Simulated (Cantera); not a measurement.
A Cantera script and what it prints.

```python
import numpy as np
import cantera as ct

gas_names = """
    N2 CL2
""".split()
cond_names = """
    Ti(a) TiCL2(s) TiCL3(s) TiCL4(L) TiN(s)
""".split()


# ... load() reads the species with a 1 bar reference pressure and builds the phases ...
species = {s.name: s for s in load("nasa_gas.yaml", gas_names) + load("nasa_condensed.yaml", cond_names)}
T = 625
g = {n: (s.thermo.h(T) - T * s.thermo.s(T)) / (ct.gas_constant * T * np.log(10)) for n, s in species.items()}
valid = cond_names  # the entries whose range holds T


def stable(la, lb):
    # potentials (over RT ln 10) of the two non-metals from log10 p(N2) and log10 p(CL2) in bar
    mu = {}
    mu["N"] = (g["N2"] + la) / 2
    mu["Cl"] = (g["CL2"] + lb) / 2
    cost = {}
    for n in valid:
        c = species[n].composition
        cost[n] = (g[n] - sum(c.get(e, 0) * m for e, m in mu.items())) / c["Ti"]
    return min(cost, key=cost.get)


results = []
for lb in [0, -6.9, -13.8, -20.7, -27.6, -34.5, -41.4, -48.3, -55.2, -62.1, -69]:
    row = [stable(la, lb) for la in [-35, -32.5, -30, -27.5, -25, -22.5, -20, -17.5, -15, -12.5, -10, -7.5, -5, -2.5, 0]]
    results.append(row)
    print(f"{lb:6.1f}  " + " ".join(f"{valid.index(n):x}" for n in row))
print("key: " + ", ".join(f"{i:x} {n}" for i, n in enumerate(valid)))
```

It prints:

```
   0.0  3 3 3 3 3 3 3 3 3 3 3 3 3 3 3
  -6.9  3 3 3 3 3 3 3 3 3 3 3 3 3 3 3
 -13.8  3 3 3 3 3 3 3 3 3 3 3 3 3 3 3
 -20.7  2 2 2 2 2 2 2 2 2 2 4 4 4 4 4
 -27.6  2 2 4 4 4 4 4 4 4 4 4 4 4 4 4
 -34.5  4 4 4 4 4 4 4 4 4 4 4 4 4 4 4
 -41.4  4 4 4 4 4 4 4 4 4 4 4 4 4 4 4
 -48.3  4 4 4 4 4 4 4 4 4 4 4 4 4 4 4
 -55.2  4 4 4 4 4 4 4 4 4 4 4 4 4 4 4
 -62.1  4 4 4 4 4 4 4 4 4 4 4 4 4 4 4
 -69.0  4 4 4 4 4 4 4 4 4 4 4 4 4 4 4
key: 0 Ti(a), 1 TiCL2(s), 2 TiCL3(s), 3 TiCL4(L), 4 TiN(s)
```

Standard-state values (1 bar) from the NASA 1993 polynomials, evaluated with Cantera. The tables' values for TiCl2 are old estimates. TiN: taken at fixed stoichiometry. Not in the tables: Ti2N. Part of the grid cannot be reached: there another gas would pass 10 bar, or a non-metal would condense.
